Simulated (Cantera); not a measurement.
**Adiabatic ignition**

An adiabatic, constant-volume homogeneous reactor starts with 4.70 % CH4, 20.0 % O2, 75.3 % N2, equivalence ratio 0.47, at 1675 K and 630000 Pa.

Cantera simulation using GRI-Mech 3.0 (53 species, 325 reactions); the numbers are that mechanism's predictions, not measurements.

```csv
t (s),T (K),P (bar),x CH4,x O2,x C2H4,x CH2O,x H2O2
1.00e-6,1675,6.30,0.0470,0.200,1.72e-10,2.15e-7,1.77e-8
2.39e-6,1675,6.30,0.0470,0.200,3.86e-9,1.45e-6,5.10e-8
5.72e-6,1675,6.30,0.0470,0.200,8.67e-8,1.05e-5,1.26e-7
1.37e-5,1675,6.30,0.0467,0.200,2.67e-6,9.27e-5,3.01e-7
3.27e-5,1691,6.36,0.0436,0.198,0.000152,0.00106,2.44e-6
7.82e-5,2743,10.4,<1e-12,0.103,<1e-12,2.91e-11,1.00e-6
0.000187,2736,10.4,<1e-12,0.101,<1e-12,2.81e-11,9.81e-7
0.000447,2725,10.3,<1e-12,0.0983,<1e-12,2.64e-11,9.48e-7
0.00107,2712,10.3,<1e-12,0.0951,<1e-12,2.45e-11,9.12e-7
0.00256,2705,10.3,<1e-12,0.0936,<1e-12,2.37e-11,8.95e-7
0.00612,2705,10.3,<1e-12,0.0935,<1e-12,2.37e-11,8.94e-7
0.0146,2705,10.3,<1e-12,0.0935,<1e-12,2.37e-11,8.94e-7
0.0350,2705,10.3,<1e-12,0.0935,<1e-12,2.37e-11,8.94e-7
0.0836,2705,10.3,<1e-12,0.0935,<1e-12,2.37e-11,8.94e-7
0.200,2705,10.3,<1e-12,0.0935,<1e-12,2.37e-11,8.94e-7
```
x: mole fraction; the columns are a selection and need not sum to one.

The time of steepest temperature rise comes out as 47.9 µs and the temperature at 0.200 s is 2705 K. The equilibrium temperature is 2705 K and the x(CH4) at 0.200 s is <1e-12 (gas-phase equilibrium <1e-12). The x(O2) at 0.200 s is 0.0935 (gas-phase equilibrium 0.0935). The x(C2H4) at 0.200 s comes out as <1e-12 (gas-phase equilibrium <1e-12).
